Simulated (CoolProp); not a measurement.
The fluid at 293.15 K and 0.106 MPa is compressed adiabatically to 0.542 MPa with isentropic efficiency 0.75. The same conditions are run with several fluids, on thermodynamics alone (safety and materials aside).

Model: reference Helmholtz-energy equation of state of each fluid (R1336mzz(E): Akasaka 2023; dimethyl ether: Wu 2011; R1234ze(E): Thol 2016; c-C4F8 (RC318): Platzer 1990; R134a: Tillner-Roth 1994), in CoolProp. The equations of Platzer and Polt are older, rougher fits.

```csv
fluid,work (kJ/kg),final temperature (K),final density (kg/m³)
R1336mzz(E),31.1,338.6,37.1
dimethyl ether,123,377.4,8.33
R1234ze(E),47.5,350.5,22.9
c-C4F8 (RC318),25.8,330.9,45.1
R134a,54.2,359.2,19.6
```
